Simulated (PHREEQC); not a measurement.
Part of a PHREEQC output (ion-association model, wateq4f.dat) (species under 1e-09 mol/kgw left out):

```
Initial solution 1.

-----------------------------Solution composition------------------------------

	Elements           Molality       Moles

	P                 1.900e-02   1.900e-02

----------------------------Description of solution----------------------------

                                       pH  =   2.170      Charge balance
                                       pe  =   4.000
                        Activity of water  =   1.000
                 Ionic strength (mol/kgw)  =   7.398e-03
                       Mass of water (kg)  =   1.000e+00
                 Total alkalinity (eq/kg)  =  -1.900e-02
                       Temperature (°C)  =  80.00
                  Electrical balance (eq)  =  -5.641e-17
 Percent error, 100*(Cat-|An|)/(Cat+|An|)  =  -0.00
                               Iterations  =   9
                                  Total H  = 1.110694e+02
                                  Total O  = 5.558222e+01

----------------------------Distribution of species----------------------------

                                               Log       Log       Log    mole V
   Species          Molality    Activity  Molality  Activity     Gamma  cm³/mol

   H+              7.398e-03   6.764e-03    -2.131    -2.170    -0.039      0.00
   H2O             5.551e+01   9.996e-01     1.744    -0.000     0.000     18.54
P             1.900e-02
   H3PO4           1.160e-02   1.162e-02    -1.935    -1.935     0.001     (0)
   H2PO4-          7.398e-03   6.709e-03    -2.131    -2.173    -0.042     (0)
   HPO4-2          1.186e-07   7.989e-08    -6.926    -7.098    -0.172     (0)

------------------------------Saturation indices-------------------------------

  Phase               SI** log IAP   log K(353 K,   1 atm)

  H2(g)           -12.34    -15.69   -3.35  H2
  H2O(g)           -0.31     -0.00    0.31  H2O
  O2(g)           -42.91    -46.01   -3.11  O2

**For a gas, SI = log10(fugacity). Fugacity = pressure * phi / 1 atm.
  For ideal gases, phi = 1.
```

Q: What share of the P does its main species hold, and what mean charge does dissolved P carry?

A: H3PO4 holds 61 % of the P; over all its species the charge per P is -0.39.

Precipitation was switched off in this run. H3PO4, which wateq4f.dat lacks, is added to it with the constant of phreeqc.dat. At this temperature some constants are extrapolated from 25 °C, and those without enthalpy data are left unchanged. Rows of some solids may be left out of the saturation table. The pe isn't typed and stays at its default of 4, so the indices of metals, sulfur and redox gases mean little. Solids whose constants lack an enthalpy keep their 25 °C log K in the table.
